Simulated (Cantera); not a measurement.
A perfectly stirred reactor is fed with C2H6 : O2 : N2 = 1 : 3.5 : 13.2 (molar parts), equivalence ratio 1.0, at 750 Torr; it is adiabatic with a 800 K inlet, and is followed from long to short residence time, starting on the burning branch (τ in s: 0.099, 0.047, 0.022, 0.011, 0.005, 0.0024, 0.0011, 0.00053, 0.00025, 0.00012, 5.7e-05).

Detailed kinetics in Cantera: GRI-Mech 3.0 (53 species, 325 reactions).

Task: Predict: blow-out, bracketed by the residence times tried; x(C2H6) at τ = 99.0 ms; x(O2) at τ = 99.0 ms; x(HCO) at τ = 99.0 ms; x(CH3) at τ = 99.0 ms; x(CO) at τ = 99.0 ms; x(C2H6) at τ = 2.40 ms; x(O2) at τ = 2.40 ms; x(HCO) at τ = 2.40 ms; x(CH3) at τ = 2.40 ms; x(CO) at τ = 2.40 ms.

Result: 
```
Quantity                                                                          Result
------------------------------------------------  --------------------------------------
blow-out, bracketed by the residence times tried  burning at 57.0 µs, the shortest tried
x(C2H6) at τ = 99.0 ms                                                           7.44e-8
x(O2) at τ = 99.0 ms                                                              0.0122
x(HCO) at τ = 99.0 ms                                                            2.99e-8
x(CH3) at τ = 99.0 ms                                                            5.65e-7
x(CO) at τ = 99.0 ms                                                              0.0256
x(C2H6) at τ = 2.40 ms                                                           2.97e-6
x(O2) at τ = 2.40 ms                                                              0.0186
x(HCO) at τ = 2.40 ms                                                            8.58e-7
x(CH3) at τ = 2.40 ms                                                            1.15e-5
x(CO) at τ = 2.40 ms                                                              0.0334
```
